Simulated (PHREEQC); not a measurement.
PHREEQC input (ion-association model, wateq4f.dat):

```
SOLUTION 1
  temp 25
  units mmol/kgw
  pH 7 charge
  Cl 56.686
  Fe(3) 6.2
  Cu(2) 0.043
END
```

Output:

```
Initial solution 1.

-----------------------------Solution composition------------------------------

	Elements           Molality       Moles

	Cl                5.669e-02   5.669e-02
	Cu(2)             4.300e-05   4.300e-05
	Fe(3)             6.200e-03   6.200e-03

----------------------------Description of solution----------------------------

                                       pH  =   1.491      Charge balance
                                       pe  =   4.000
                        Activity of water  =   0.998
                 Ionic strength (mol/kgw)  =   6.694e-02
                       Mass of water (kg)  =   1.000e+00
                 Total alkalinity (eq/kg)  =  -5.040e-02
                       Temperature (°C)  =  25.00
                  Electrical balance (eq)  =   9.802e-12
 Percent error, 100*(Cat-|An|)/(Cat+|An|)  =   0.00
                               Iterations  =  12
                                  Total H  = 1.110512e+02
                                  Total O  = 5.550660e+01

----------------------------Distribution of species----------------------------

                                               Log       Log       Log    mole V
   Species          Molality    Activity  Molality  Activity     Gamma  cm³/mol

   H+              3.838e-02   3.231e-02    -1.416    -1.491    -0.075      0.00
   OH-             3.909e-13   3.093e-13   -12.408   -12.510    -0.102     (0)
   H2O             5.551e+01   9.983e-01     1.744    -0.001     0.000     18.07
Cl            5.669e-02
   Cl-             5.404e-02   4.286e-02    -1.267    -1.368    -0.101     (0)
   FeCl+2          2.196e-03   9.357e-04    -2.658    -3.029    -0.370     (0)
   FeCl2+          2.227e-04   1.791e-04    -3.652    -3.747    -0.095     (0)
   CuCl+           2.610e-06   2.081e-06    -5.583    -5.682    -0.098     (0)
   FeCl3           7.559e-07   7.676e-07    -6.122    -6.115     0.007     (0)
   CuCl2           4.716e-08   4.789e-08    -7.326    -7.320     0.007     (0)
   CuCl3-          9.135e-12   7.282e-12   -11.039   -11.138    -0.098     (0)
   CuCl4-2         3.670e-15   1.564e-15   -14.435   -14.806    -0.370     (0)
Cu(2)         4.300e-05
   Cu+2            4.034e-05   1.804e-05    -4.394    -4.744    -0.350     (0)
   CuCl+           2.610e-06   2.081e-06    -5.583    -5.682    -0.098     (0)
   CuCl2           4.716e-08   4.789e-08    -7.326    -7.320     0.007     (0)
   CuCl3-          9.135e-12   7.282e-12   -11.039   -11.138    -0.098     (0)
   CuOH+           6.992e-12   5.574e-12   -11.155   -11.254    -0.098     (0)
   CuCl4-2         3.670e-15   1.564e-15   -14.435   -14.806    -0.370     (0)
   Cu(OH)2         3.543e-16   3.598e-16   -15.451   -15.444     0.007     (0)
   Cu2(OH)2+2      3.249e-17   1.359e-17   -16.488   -16.867    -0.378     (0)
   Cu(OH)3-        8.330e-28   6.699e-28   -27.079   -27.174    -0.095     (0)
   Cu(OH)4-2       9.871e-39   4.130e-39   -38.006   -38.384    -0.378     (0)
Fe(3)         6.200e-03
   Fe+3            3.404e-03   7.229e-04    -2.468    -3.141    -0.673     (0)
   FeCl+2          2.196e-03   9.357e-04    -2.658    -3.029    -0.370     (0)
   FeOH+2          3.384e-04   1.442e-04    -3.471    -3.841    -0.370     (0)
   FeCl2+          2.227e-04   1.791e-04    -3.652    -3.747    -0.095     (0)
   Fe2(OH)2+4      1.826e-05   5.599e-07    -4.738    -6.252    -1.513     (0)
   Fe(OH)2+        1.817e-06   1.476e-06    -5.741    -5.831    -0.090     (0)
   FeCl3           7.559e-07   7.676e-07    -6.122    -6.115     0.007     (0)
   Fe3(OH)4+5      3.998e-08   1.726e-10    -7.398    -9.763    -2.365     (0)
   Fe(OH)3         5.784e-12   5.874e-12   -11.238   -11.231     0.007     (0)
   Fe(OH)4-        2.039e-19   1.655e-19   -18.691   -18.781    -0.090     (0)
H(0)          1.455e-14
   H2              7.277e-15   7.390e-15   -14.138   -14.131     0.007     (0)
O(0)          0.000e+00
   O2              0.000e+00   0.000e+00   -64.125   -64.119     0.007     (0)

------------------------------Saturation indices-------------------------------

  Phase               SI** log IAP   log K(298 K,   1 atm)

  Atacamite       -13.73     -6.39    7.34  Cu2(OH)3Cl
  Cu(OH)2         -10.40     -1.76    8.64  Cu(OH)2
  Fe(OH)2.7Cl.3     3.51      0.47   -3.04  Fe(OH)2.7Cl0.3
  Fe(OH)3(a)       -3.56      1.33    4.89  Fe(OH)3
  Goethite          2.33      1.33   -1.00  FeOOH
  H2(g)           -10.98    -14.13   -3.15  H2
  H2O(g)           -1.51     -0.00    1.51  H2O
  Hematite          6.67      2.66   -4.01  Fe2O3
  Maghemite        -3.73      2.66    6.39  Fe2O3
  Melanothallite  -11.21     -7.48    3.73  CuCl2
  O2(g)           -61.23    -64.12   -2.89  O2
  Tenorite         -9.38     -1.76    7.62  CuO

**For a gas, SI = log10(fugacity). Fugacity = pressure * phi / 1 atm.
  For ideal gases, phi = 1.
```

This is a speciation only: nothing precipitates in the calculation. Saturation is exceeded, for instance for Hematite (slow to form), Goethite (slow to form); the values hold only as long as no solid forms. Species that the database lacks are ignored. Rows of some solids may be left out of the saturation table. The pe isn't typed and stays at its default of 4, so the indices of metals, sulfur and redox gases mean little.
